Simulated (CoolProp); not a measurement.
A single-stage vapour-compression cycle with the fluid: evaporating at 208.15 K (dew point), condensing at 248.15 K (bubble point), superheat 10 K, subcooling 5 K, compressor efficiency 0.6, no pressure losses. The same conditions are run with several fluids, on thermodynamics alone (safety and materials aside).

Model: reference Helmholtz-energy equation of state of each fluid (R410A: Lemmon 2003; R1123: Akasaka 2020; ethane: Bücker 2006; hydrogen sulfide: Lemmon 2006; hydrogen chloride: Thol 2018; propane: Lemmon 2009), in CoolProp. Blends and air are pseudo-pure fits.

```tsv
fluid	cooling COP	pressure ratio	discharge temperature (K)	refrigerating effect (kJ/kg)	volumetric capacity (kJ/m³)
R410A	2.66	…	…	243	478
R1123	2.68	5.80	312.5	189	731
ethane	…	3.99	314.4	376	2060
hydrogen sulfide	2.58	5.77	408.6	492	746
hydrogen chloride	2.49	4.53	403.5	…	2180
propane	2.76	…	311.8	384	…
```

Q: What belongs in the gaps?

A: 
- R410A, pressure ratio: 6.88
- R410A, discharge temperature (K): 337.7
- ethane, cooling COP: 2.59
- hydrogen chloride, refrigerating effect (kJ/kg): 370
- propane, pressure ratio: 6.25
- propane, volumetric capacity (kJ/m³): 308
